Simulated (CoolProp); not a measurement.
A simple Rankine cycle with R1234ze(Z): condensing at 309.15 K, boiler at 1.84 MPa, turbine inlet 439 K, turbine efficiency 0.65, pump efficiency 0.8, no recuperator. Each further row changes one setting.

Model: reference Helmholtz-energy equation of state, Akasaka 2019, in CoolProp.

```csv
case,thermal efficiency (%),net work (kJ/kg),heat in (kJ/kg),turbine exit temperature (K),volume ratio over the turbine
as stated,10.4,32.1,307,387.6,7.56
condensing temperature 301.15 K,11.5,36.4,318,382.4,9.77
boiler pressure 1.29 MPa,8.9,28.0,315,399.6,5.10
turbine efficiency 0.55,8.7,26.9,307,392.7,7.68
```
